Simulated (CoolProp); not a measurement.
A single-stage vapour-compression cycle with the fluid: evaporating at 281.15 K (dew point), condensing at 331.15 K (bubble point), superheat 10 K, subcooling 8 K, compressor efficiency 0.7, no pressure losses. The same conditions are run with several fluids, on thermodynamics alone (safety and materials aside).

Computed with CoolProp (reference Helmholtz-energy equation of state of each fluid (c-C4F8 (RC318): Platzer 1990; R245ca: Zhou 2016; R124: de Vries 1995; R22: Kamei 1995; n-perfluoropentane: Gao 2022; isopentane: Lemmon 2006)). The equations of Platzer and Polt are older, rougher fits.

| fluid | cooling COP | pressure ratio | discharge temperature (K) | refrigerating effect (kJ/kg) | volumetric capacity (kJ/m³) |
|---|---|---|---|---|---|
| c-C4F8 (RC318) | ___ | 4.57 | 331.1 | 72.0 | 1100 |
| R245ca | 3.40 | ___ | 347.3 | ___ | ___ |
| R124 | 3.26 | 4.35 | 348.6 | 115 | 1520 |
| R22 | 3.13 | 3.63 | ___ | 153 | ___ |
| n-perfluoropentane | 2.97 | 6.03 | 331.1 | 60.2 | 317 |
| isopentane | 3.41 | 5.35 | 342.3 | 278 | 409 |

Some entries are withheld; supply them.


- c-C4F8 (RC318), cooling COP: 2.99
- R245ca, pressure ratio: 6.25
- R245ca, refrigerating effect (kJ/kg): 164
- R245ca, volumetric capacity (kJ/m³): 459
- R22, discharge temperature (K): 377.3
- R22, volumetric capacity (kJ/m³): 3920

The compression ends wet for: c-C4F8 (RC318); n-perfluoropentane.
